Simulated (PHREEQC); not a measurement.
PHREEQC input (ion-association model, wateq4f.dat):

```
SOLUTION_MASTER_SPECIES
  Tma  Tma+  0  Tma  74.145  # tetramethylammonium, taken as a free cation
SOLUTION_SPECIES
  Tma+ = Tma+
    -log_k 0
    -gamma 4.0 0
SOLUTION 1
  temp 25
  units mmol/kgw
  pH 7 charge
  F 7.328
  Tma 0.068
  Si 0.66
END
```

Output (species under 1e-10 mol/kgw left out):

```
Initial solution 1.

-----------------------------Solution composition------------------------------

	Elements           Molality       Moles

	F                 7.328e-03   7.328e-03
	Si                6.600e-04   6.600e-04
	Tma               6.800e-05   6.800e-05

----------------------------Description of solution----------------------------

                                       pH  =   2.699      Charge balance
                                       pe  =   4.000
                        Activity of water  =   1.000
                 Ionic strength (mol/kgw)  =   2.793e-03
                       Mass of water (kg)  =   1.000e+00
                 Total alkalinity (eq/kg)  =  -7.260e-03
                       Temperature (°C)  =  25.00
                  Electrical balance (eq)  =   3.547e-16
 Percent error, 100*(Cat-|An|)/(Cat+|An|)  =   0.00
                               Iterations  =  10
                                  Total H  = 1.110174e+02
                                  Total O  = 5.550639e+01

----------------------------Distribution of species----------------------------

                                               Log       Log       Log    mole V
   Species          Molality    Activity  Molality  Activity     Gamma  cm³/mol

   H+              2.109e-03   1.999e-03    -2.676    -2.699    -0.023      0.00
   H2O             5.551e+01   9.999e-01     1.744    -0.000     0.000     18.07
F             7.328e-03
   HF              2.639e-03   2.641e-03    -2.579    -2.578     0.000     (0)
   F-              9.341e-04   8.810e-04    -3.030    -3.055    -0.025     (0)
   SiF6-2          6.166e-04   4.907e-04    -3.210    -3.309    -0.099     (0)
   H2F2            1.816e-05   1.817e-05    -4.741    -4.741     0.000     (0)
   HF2-            9.465e-06   8.927e-06    -5.024    -5.049    -0.025     (0)
Si            6.600e-04
   SiF6-2          6.166e-04   4.907e-04    -3.210    -3.309    -0.099     (0)
   H4SiO4          4.340e-05   4.343e-05    -4.363    -4.362     0.000     (0)
Tma           6.800e-05
   Tma+            6.800e-05   6.417e-05    -4.167    -4.193    -0.025     (0)

------------------------------Saturation indices-------------------------------

  Phase               SI** log IAP   log K(298 K,   1 atm)

  Chalcedony       -0.81     -4.36   -3.55  SiO2
  Cristobalite     -0.78     -4.36   -3.59  SiO2
  H2(g)           -13.40    -16.55   -3.15  H2
  H2O(g)           -1.51     -0.00    1.51  H2O
  O2(g)           -56.39    -59.28   -2.89  O2
  Quartz           -0.38     -4.36   -3.98  SiO2
  Silicagel        -1.34     -4.36   -3.02  SiO2
  SiO2(a)          -1.65     -4.36   -2.71  SiO2

**For a gas, SI = log10(fugacity). Fugacity = pressure * phi / 1 atm.
  For ideal gases, phi = 1.
```

No solid was allowed to form. Complexes and solids missing from the database can't appear. (CH3)4N+ isn't in the database: it is added as a free cation with an ion size of 4 Å. SiF6-2 is the database's only silicon fluoride. Rows of some solids may be left out of the saturation table. The pe isn't typed and stays at its default of 4, so the indices of metals, sulfur and redox gases mean little.
